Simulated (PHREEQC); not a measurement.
Part of a PHREEQC output (ion-association model, wateq4f.dat) (species under 1e-09 mol/kgw left out):

```
Initial solution 1.

-----------------------------Solution composition------------------------------

	Elements           Molality       Moles

	Cl                1.100e-01   1.100e-01
	Na                3.003e-01   3.003e-01
	P                 1.500e-04   1.500e-04
	S(6)              1.900e-01   1.900e-01

----------------------------Description of solution----------------------------

                                       pH  =   1.192      Charge balance
                                       pe  =   4.000
                        Activity of water  =   0.989
                 Ionic strength (mol/kgw)  =   4.284e-01
                       Mass of water (kg)  =   1.000e+00
                 Total alkalinity (eq/kg)  =  -1.898e-01
                       Temperature (°C)  =  15.00
                  Electrical balance (eq)  =  -5.551e-17
 Percent error, 100*(Cat-|An|)/(Cat+|An|)  =  -0.00
                               Iterations  =  11
                                  Total H  = 1.112026e+02
                                  Total O  = 5.626682e+01

----------------------------Distribution of species----------------------------

                                               Log       Log       Log    mole V
   Species          Molality    Activity  Molality  Activity     Gamma  cm³/mol

   H+              8.314e-02   6.420e-02    -1.080    -1.192    -0.112      0.00
   H2O             5.551e+01   9.887e-01     1.744    -0.005     0.000     18.03
Cl            1.100e-01
   Cl-             1.100e-01   7.245e-02    -0.959    -1.140    -0.181     (0)
Na            3.003e-01
   Na+             2.811e-01   2.014e-01    -0.551    -0.696    -0.145     (0)
   NaSO4-          1.922e-02   1.353e-02    -1.716    -1.869    -0.152     (0)
P             1.500e-04
   H3PO4           1.263e-04   1.394e-04    -3.899    -3.856     0.043     (0)
   H2PO4-          2.369e-05   1.668e-05    -4.625    -4.778    -0.152     (0)
S(6)          1.900e-01
   HSO4-           1.066e-01   7.251e-02    -0.972    -1.140    -0.167     (0)
   SO4-2           6.420e-02   1.432e-02    -1.192    -1.844    -0.652     (0)
   NaSO4-          1.922e-02   1.353e-02    -1.716    -1.869    -0.152     (0)

------------------------------Saturation indices-------------------------------

  Phase               SI** log IAP   log K(288 K,   1 atm)

  H2(g)           -10.38    -13.49   -3.11  H2
  H2O(g)           -1.78     -0.00    1.78  H2O
  Halite           -3.39     -1.84    1.56  NaCl
  Mirabilite       -1.69     -3.29   -1.60  Na2SO4:10H2O
  O2(g)           -65.94    -68.75   -2.81  O2
  Thenardite       -3.07     -3.24   -0.16  Na2SO4

**For a gas, SI = log10(fugacity). Fugacity = pressure * phi / 1 atm.
  For ideal gases, phi = 1.
```

### Question
What share of the Na does its main species hold, and what mean charge does dissolved Na carry?

### Answer
Na+ holds 94 % of the Na; over all its species the charge per Na is 0.87.

This is a speciation only: nothing precipitates in the calculation. H3PO4, which wateq4f.dat lacks, is added to it with the constant of phreeqc.dat. Rows of some solids may be left out of the saturation table. The pe isn't typed and stays at its default of 4, so the indices of metals, sulfur and redox gases mean little. Solids whose constants lack an enthalpy keep their 25 °C log K in the table.
